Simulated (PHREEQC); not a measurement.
A made-up water analysis in mg/kgw, 10 °C, pH 7.57: Na 6920; K 1000; Ca 22.6; Mg 114; Cl 10300; S(6) as SO4 1790; Alkalinity as HCO3 11.7; Sr 104; Br 11.2; B 16.4.

Valence states are taken as typed.

The numbers come from PHREEQC with the Pitzer model, pitzer.dat.

Each row changes one thing in this solution. Precipitation was switched off in this run.

| case | HCO3- (mol/kgw) | CO2 (mol/kgw) | CO3-2 (mol/kgw) | MgCO3 (mol/kgw) | MgOH+ (mol/kgw) | HSO4- (mol/kgw) | SI of Celestite (SrSO4) | SI of Gypsum (CaSO4:2H2O) |
|---|---|---|---|---|---|---|---|---|
| as made | 0.000135 | 7.26e-6 | 6.66e-7 | 1.00e-7 | 1.91e-8 | 7.09e-9 | +0.49 | -1.81 |
| temperature from 10 to 30 °C at the same typed pH | 0.000132 | 5.03e-6 | 1.03e-6 | 1.87e-7 | 1.11e-7 | 1.24e-8 | +0.57 | -1.84 |
| Sr from 104 to 52 mg/kgw | 0.000135 | 7.28e-6 | 6.65e-7 | 1.01e-7 | 1.91e-8 | 7.11e-9 | ___ | -1.81 |
| Alkalinity from 11.7 to 23.4 mg/kgw | ___ | ___ | 1.61e-6 | ___ | 1.91e-8 | 7.09e-9 | +0.49 | -1.81 |

Task: Complete the blanks.

Result: 
- Sr from 104 to 52 mg/kgw, SI of Celestite (SrSO4): +0.20
- Alkalinity from 11.7 to 23.4 mg/kgw, HCO3- (mol/kgw): 0.000324
- Alkalinity from 11.7 to 23.4 mg/kgw, CO2 (mol/kgw): 1.75e-5
- Alkalinity from 11.7 to 23.4 mg/kgw, MgCO3 (mol/kgw): 2.41e-7

Some of these states are supersaturated (in Celestite, for instance). Away from 25 °C the constants follow the database's enthalpies or fits; those with neither stay at their 25 °C values.
